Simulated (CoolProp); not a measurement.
A single-stage vapour-compression cycle with the fluid: evaporating at 329.15 K (dew point), condensing at 353.15 K (bubble point), superheat 5 K, subcooling 2 K, compressor efficiency 0.75, no pressure losses. The same conditions are run with several fluids, on thermodynamics alone (safety and materials aside).

Model: reference Helmholtz-energy equation of state of each fluid (acetone: Lemmon 2006; R152A: Outcalt 1996; ethanol: Schroeder 2014; carbonyl sulfide: Lemmon 2006; 1,2-dichloroethane: Thol 2015; R365MFC: Lemmon 2016), in CoolProp.

```csv
fluid,cooling COP,pressure ratio,discharge temperature (K),refrigerating effect (kJ/kg),volumetric capacity (kJ/m³)
acetone,9.70,2.13,369.8,459,1020
R152A,8.45,1.72,366.9,198,8270
ethanol,9.74,2.77,387.9,829,544
carbonyl sulfide,7.92,1.59,376.6,173,12900
"1,2-dichloroethane",9.80,2.31,371.9,314,445
R365MFC,9.27,2.03,353.2,153,1510
```
